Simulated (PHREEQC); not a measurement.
# Buffer with brine (model solution)

Solution A (0.0085 mol/kgw NaHCO3 and 0.29 mol/kgw NaOH) is mixed with solution B (0.51 mol MgSO4, 0.033 mol K2SO4 and 8.1e-05 mol H4SiO4 per kg of water) at 25 °C; shares are by mass of water, 1 kg in all. No CO2 enters from the air. Solids allowed: Arcanite, Bloedite, Brucite, Burkeite, Epsomite, Glaserite, Hexahydrite, Kalicinite, Kieserite, Leonite, Magnesite, Mirabilite, Misenite, Nahcolite, Natron, Schoenite, SiO2(a), Thenardite, Trona. Others were left out.

The series has 21 steps of share of solution B, from 0 to 1.

All values are PHREEQC results (Pitzer model, pitzer.dat), not measurements.

Task: Which solids form, in which order, and at which step of the series does each first stand?

Result: Brucite from share of solution B = 0.05 (pH 13.18), last present at share of solution B = 0.95; Magnesite from share of solution B = 0.25 (pH 9.89), last present at share of solution B = 0.95.

Task: Between which two steps does the pH jump most, and from what to what?

Result: Between share of solution B = 0.95 and 1: from 9.17 to 6.64.

Complexes and solids missing from the database can't appear. In brines, pH and single-ion activities rest on the MacInnes convention.
